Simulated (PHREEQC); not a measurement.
Predominance of Al at 40 °C: total Al 5e-06 mol/kgw, Cl 0.029, in an inert sodium salt; pH is set by adding NaOH or an inert acid, and the ionic strength runs from 0.097 to 0.23 mol/kgw over the map. No CO2 enters from the air. The second axis is log10 of total F in mol/kgw; Al is present as Al, under 0.21 atm of O2. The run lets Gibbsite precipitate or redissolve, and no other solid.  Each point names the form that holds most of the Al.

Model: ion-association model, wateq4f.dat, run in PHREEQC.

```
log total F | pH from 1 to 9 in steps of 0.5
  -2.6 | e e c c c c c c c c c c c a a d d
  -3.1 | f e e c c c c c c c c c a a a d d
  -3.6 | f f e e e c c c c c c a a a a d d
  -4.1 | f f f e e e e e e e a a a a a d d
  -4.6 | b f f f e e e e e a a a a a a d d
  -5.1 | b b f f f f f f a a a a a a a d d
  -5.6 | b b b b b b b f a a a a a a a d d
  -6.1 | b b b b b b b b a a a a a a a d d
  -6.6 | b b b b b b b b a a a a a a a d d
  -7.1 | b b b b b b b b a a a a a a a d d
  -7.6 | b b b b b b b b a a a a a a a d d
  -8.1 | b b b b b b b b a a a a a a a d d
  -8.6 | b b b b b b b b a a a a a a a d d
```

Key: a = Gibbsite (solid), b = Al+3, c = AlF3 (aq), d = Al(OH)4-, e = AlF2+, f = AlF+2.

Phases and species missing from the database can't appear, and slow reactions may keep a real system off this map. Constants without temperature data keep their 25 °C values here. Fluoro complexes past AlF4- and FeF3 are missing from the database.
